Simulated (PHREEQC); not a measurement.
0.024 mol of Pyrite (FeS2) reacts with 1 kg of water at 25 °C by the database's rate law, with log area -0.4 (m² per mol), exponents 0.67, 0.5 (O2) and -0.11 (H+). O2 is buffered at 0.21 atm. CO2 from the air is kept out. Precipitation was switched off in this run.

All values are PHREEQC results (ion-association model, phreeqc.dat), not measurements.

```tsv
time (s)	pH	dissolved Fe (mol/kgw)	dissolved S (mol/kgw)
500	6.97	2.95e-9	5.90e-9
792	6.96	4.67e-9	9.33e-9
1260	6.94	7.40e-9	1.48e-8
1990	[?]	1.16e-8	2.33e-8
5000	6.79	2.87e-8	5.74e-8
7920	6.70	4.47e-8	8.95e-8
12600	6.57	6.97e-8	1.39e-7
19900	6.42	1.07e-7	2.15e-7
31500	6.26	1.65e-7	3.30e-7
50000	[?]	2.53e-7	5.06e-7
126000	5.74	5.92e-7	1.18e-6
199000	[?]	8.98e-7	1.80e-6
315000	[?]	1.36e-6	2.73e-6
500000	5.21	2.07e-6	4.15e-6
```

Problem. Fill in the missing entries.

Solution. 
- 1990, pH: 6.91
- 50000, pH: 6.09
- 199000, pH: 5.57
- 315000, pH: 5.39

Along this series the solution becomes supersaturated in solids that the run did not let form, among them Fe(OH)3(a).
